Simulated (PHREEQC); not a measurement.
0.15 g of hydrous ferric oxide (600 m²/g; 0.2 weak and 0.005 strong sites per Fe, Dzombak-Morel constants, diffuse double layer) in 1 kg of water with 0.01 mol/kgw of an inert sodium salt and 0.79 mmol/kgw ZnSO4 and 0.018 mmol/kgw BaCl2, at 25 °C; the pH is set by adding NaOH or the inert anion's acid. Oxygen is held at 0.21 atm. The system is closed to CO2. No solid was allowed to form.

Model: ion-association model, wateq4f.dat, run in PHREEQC.

| pH | S sorbed (%) | Zn sorbed (%) | Ba sorbed (%) | surface charge σ (C/m²) | surface potential ψ (mV) |
|---|---|---|---|---|---|
| 4 | 19.5 | 0.0 | 0.0 | 0.034 | 85 |
| 4.5 | 18.7 | 0.2 | 0.0 | 0.032 | 83 |
| 5 | 17.1 | 0.8 | 0.0 | 0.030 | 80 |
| 5.5 | 14.3 | 1.5 | 0.0 | 0.027 | 75 |
| 6 | 11.0 | 4.8 | 0.0 | 0.024 | 69 |
| 6.5 | 9.0 | 14.0 | 0.0 | 0.023 | 69 |
| 7 | 9.0 | 21.7 | 0.0 | 0.027 | 75 |
| 7.5 | 8.4 | 25.1 | 0.0 | 0.031 | 82 |
| 8.5 | 3.3 | 25.0 | 0.0 | 0.035 | 88 |
| 9 | 0.8 | 23.3 | 0.0 | 0.025 | 73 |
| 9.5 | 0.1 | 22.3 | 0.0 | 0.014 | 47 |
| 10 | 0.0 | 21.7 | 0.1 | 0.005 | 18 |
| 10.5 | 0.0 | 21.2 | 1.2 | -0.003 | -11 |
| 11 | 0.0 | 20.3 | 12.4 | -0.013 | -42 |
| 11.5 | 0.0 | 17.9 | 65.6 | -0.031 | -76 |
| 12 | 0.0 | 14.0 | 97.1 | -0.080 | -112 |

Along this series the solution becomes supersaturated in solids that the run did not let form, among them Barite, Zn(OH)2-a, Zn4(OH)6SO4, Zn5(OH)8Cl2.
